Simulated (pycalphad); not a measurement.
An equivalent pycalphad script:

```python
from pycalphad import Database, equilibrium, calculate, variables as v
import numpy as np
db = Database('COST507.tdb')
comps = ['AL', 'N', 'VA']
phases = ['ALN', 'FCC_A1', 'GAS', 'LIQUID']
eq = equilibrium(db, comps, phases, {v.X('N'): 0.225, v.T: np.arange(2900, 499, -40), v.P: 101325, v.N: 1}, output=['HM', 'SM'])
```

Computed with pycalphad from the COST 507 light-alloy database (1999), at 1 atm. The database dates from 1999; later assessments differ in places, in temperatures and in the compounds included. Phase fractions are per mole of atoms. Kinetics are ignored, which matters at the lower temperatures.

Results at three of the temperatures:

```
T = 2860.00 K, P = 101325 Pa, N = 1 mol of atoms
G = -256051 J/mol, H = 305805 J/mol, S = 196.45 J/(mol K)  (SER reference)
chemical potentials (J/mol): Al -225974, N -359651
phase             fraction      x(Al)       x(N)
GAS                 1.0000     0.7750     0.2250
```

```
T = 1780.00 K, P = 101325 Pa, N = 1 mol of atoms
G = -154972 J/mol, H = -25373 J/mol, S = 72.81 J/(mol K)  (SER reference)
chemical potentials (J/mol): Al -107940, N -316972
phase             fraction      x(Al)       x(N)
LIQUID              0.5511     0.9990   0.000963
ALN                 0.4489     0.5000     0.5000
```

```
T = 540.00 K, P = 101325 Pa, N = 1 mol of atoms
G = -84117 J/mol, H = -66049 J/mol, S = 33.46 J/(mol K)  (SER reference)
chemical potentials (J/mol): Al -17283, N -314325
phase             fraction      x(Al)       x(N)
FCC_A1              0.5500     1.0000      1e-14
ALN                 0.4500     0.5000     0.5000
```

Changes of the phase set, refined by bisection:

| T (K) | phases above | phases below |
|---|---|---|
| 2765.6 | GAS | GAS + LIQUID |
| 2707.8 | GAS + LIQUID | ALN + LIQUID |
| 933.3 | ALN + LIQUID | ALN + FCC_A1 |

Database names, with the compositions (at.%) that they take in these runs: ALN: Al 50 N 50. FCC_A1 is fcc.
